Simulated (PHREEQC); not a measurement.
A solution holds 0.000116 mol PbCl2 and 2.8e-05 mol KBr per kg of water, at 25 °C. Closed to the air; pH follows from the charge balance.

All values are PHREEQC results (ion-association model, wateq4f.dat), not measurements.

Problem. Give the saturation index SI = log(IAP/K) of Pb(OH)2 (Pb(OH)2), Litharge (PbO), before anything precipitates. Which could form?

Solution. Pb(OH)2 -0.44; Litharge -5.01. All of them are undersaturated. (pH 5.84.)
